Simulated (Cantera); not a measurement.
## Si + O₂ + H₂ (thermal oxidation and active oxidation of silicon)

Charge: 1 mol Si, 0.038 mol O₂, a varied amount of H₂, held at 1 atm.

Equilibrium computed with Cantera from the NASA thermochemical tables; the gas is ideal and each condensed phase is pure. Candidate condensed phases: H₂O, Si, SiO₂; 18 gas species. Mutual solubility and eutectic melting of coexisting phases are not modelled. The tables hold silica as quartz up to 1696 K and as liquid above; real silica turns to tridymite and cristobalite and melts near 1996 K. Kinetics and transport are ignored.

### Question
Map the stable condensed phases over T = 1348, 1398, 1448, 1498, 1548, 1598, 1648, 1698, 1748, 1798, 1848, 1898, 1948, 1998 K and n(H₂) in mol = 120, 150, 190, 240, 290, 360, 450, 560.

### Answer
```
T in K \ n(H₂) in mol
         120 150 190 240 290 360 450 560
   1998    A   A   A   A   A   A   A   A
   1948    A   A   A   A   A   A   A   A
   1898    A   A   A   A   A   A   A   A
   1848    A   A   A   A   A   A   A   A
   1798    A   A   A   A   A   A   A   A
   1748    A   A   A   A   A   A   A   A
   1698    A   A   A   A   A   A   A   A
   1648    A   A   A   A   A   A   A   A
   1598    A   A   A   A   A   A   A   A
   1548    A   A   A   A   A   A   A   A
   1498    B   B   A   A   A   A   A   A
   1448    B   B   B   B   B   B   A   A
   1398    B   B   B   B   B   B   B   B
   1348    B   B   B   B   B   B   B   B
```
A: Si; B: Si + SiO₂.
